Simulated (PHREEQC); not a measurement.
Part of a PHREEQC output (ion-association model, phreeqc.dat) (species under 1e-09 mol/kgw left out):

```
Initial solution 1.

-----------------------------Solution composition------------------------------

	Elements           Molality       Moles

	Al                5.500e-02   5.500e-02
	C(4)              8.104e-03   8.104e-03
	K                 1.620e-02   1.620e-02
	N(5)              1.650e-01   1.650e-01

----------------------------Description of solution----------------------------

                                       pH  =   4.834      Charge balance
                                       pe  =   4.000
    Specific Conductance (µS/cm,  25°C)  = 13222
                        Density (g/cm³)  =   1.00658
                               Volume (L)  =   1.00636
                        Activity of water  =   0.996
                 Ionic strength (mol/kgw)  =   3.009e-01
                       Mass of water (kg)  =   1.000e+00
                 Total alkalinity (eq/kg)  =   1.620e-02
                       Total CO2 (mol/kg)  =   8.104e-03
                       Temperature (°C)  =  25.00
                  Electrical balance (eq)  =   7.118e-10
 Percent error, 100*(Cat-|An|)/(Cat+|An|)  =   0.00
                               Iterations  =   9
                                  Total H  = 1.110287e+02
                                  Total O  = 5.603364e+01

----------------------------Distribution of species----------------------------

                                               Log       Log       Log    mole V
   Species          Molality    Activity  Molality  Activity     Gamma  cm³/mol

   H+              1.875e-05   1.467e-05    -4.727    -4.834    -0.107      0.00
   OH-             1.020e-09   6.873e-10    -8.991    -9.163    -0.172     -3.29
   H2O             5.551e+01   9.958e-01     1.744    -0.002     0.000     18.07
Al            5.500e-02
   Al+3            4.143e-02   4.538e-03    -1.383    -2.343    -0.960    -40.64
   AlOH+2          1.130e-02   3.061e-03    -1.947    -2.514    -0.567    -26.82
   Al(OH)2+        2.258e-03   1.629e-03    -2.646    -2.788    -0.142     (0)
   Al(OH)3         1.520e-05   1.630e-05    -4.818    -4.788     0.030     (0)
   Al(OH)4-        2.976e-06   2.085e-06    -5.526    -5.681    -0.154     (0)
C(4)          8.104e-03
   CO2             7.754e-03   8.310e-03    -2.110    -2.080     0.030     34.43
   HCO3-           3.479e-04   2.510e-04    -3.459    -3.600    -0.142     25.86
   (CO2)2          1.183e-06   1.268e-06    -5.927    -5.897     0.030     68.87
   CO3-2           2.962e-09   8.025e-10    -8.528    -9.096    -0.567     -3.18
K             1.620e-02
   K+              1.620e-02   1.103e-02    -1.790    -1.958    -0.167      9.42
N(5)          1.650e-01
   NO3-            1.650e-01   1.086e-01    -0.783    -0.964    -0.182     30.00

------------------------------Saturation indices-------------------------------

  Phase               SI** log IAP   log K(298 K,   1 atm)

  Al(OH)3(a)        1.35     12.15   10.80  Al(OH)3
  CO2(g)           -0.61     -2.08   -1.47  CO2
  Gibbsite          4.04     12.15    8.11  Al(OH)3
  H2(g)           -17.72    -20.82   -3.10  H2
  H2O(g)           -1.50     -0.00    1.50  H2O
  O2(g)           -47.86    -50.75   -2.89  O2

**For a gas, SI = log10(fugacity). Fugacity = pressure * phi / 1 atm.
  For ideal gases, phi = 1.
```

**Question.** What share of the Al does its main species hold, and what mean charge does dissolved Al carry?

**Answer.** Al+3 holds 75 % of the Al; over all its species the charge per Al is 2.71.

This is a speciation only: nothing precipitates in the calculation. The solution is supersaturated, for example in Al(OH)3(a), Gibbsite (slow to form), so a real one may precipitate; this is no full list. Species that the database lacks are ignored. Rows of some solids may be left out of the saturation table. The pe isn't typed and stays at its default of 4, so the indices of metals, sulfur and redox gases mean little. The printed conductance leaves out ions that have no diffusion coefficient in the database.
